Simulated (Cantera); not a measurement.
**Premixed flame**

A freely propagating, adiabatic, planar premixed flame of 9.15 % C2H4, 21.1 % O2, 69.7 % N2, equivalence ratio 1.3, unburnt at 623 K and 1.20 bar; multicomponent+Soret transport, grid criteria slope 0.08 and curve 0.16, no radiation.

Model: GRI-Mech 3.0 (53 species, 325 reactions), integrated in Cantera. GRI-Mech 3.0 was tuned for natural gas; its chemistry of ethylene as a main component is partial and can be far from experiment. Burning velocities carry a grid error of a few per cent, more on coarse grids.

```csv
z (mm),T (K),u (m/s),x C2H4,x O2,x C2H,x H2O2,x CH2CO,x CH3
-0.510,623,3.24,0.0915,0.211,<1e-8,<1e-8,<1e-8,<1e-8
-0.340,623,3.25,0.0914,0.211,<1e-8,1.09e-7,2.62e-8,6.61e-8
-0.255,624,3.26,0.0913,0.211,<1e-8,1.01e-6,4.07e-7,4.87e-7
-0.170,635,3.33,0.0908,0.209,<1e-8,8.84e-6,6.93e-6,3.57e-6
-0.0850,888,4.74,0.0794,0.186,<1e-8,0.000113,0.000695,0.000308
-0.0425,1335,7.32,0.0508,0.140,3.96e-7,0.000115,0.00374,0.00133
0,1788,10.1,0.0172,0.0871,1.33e-5,6.59e-6,0.00461,0.00200
0.0425,2092,12.0,0.00250,0.0489,3.83e-5,1.11e-6,0.00179,0.00122
0.0850,2229,12.9,0.000162,0.0278,1.88e-5,3.03e-7,0.000348,0.000354
0.170,2289,13.2,1.95e-7,0.0135,3.40e-7,1.39e-7,4.74e-6,7.33e-6
0.340,2321,13.3,<1e-8,0.00912,<1e-8,1.19e-7,<1e-8,<1e-8
0.680,2361,13.5,<1e-8,0.00774,<1e-8,1.06e-7,<1e-8,<1e-8
1.36,2415,13.7,<1e-8,0.00649,<1e-8,9.33e-8,<1e-8,<1e-8
```
x: mole fraction of selected species; z is measured from the peak of heat release.

* **laminar burning velocity**: 324 cm/s
* **thermal thickness**: 0.170 mm
* **peak x(C2H)**: 3.84e-5
* **peak x(H2O2)**: 0.000145
* **peak x(CH2CO)**: 0.00505
* **peak x(CH3)**: 0.00201
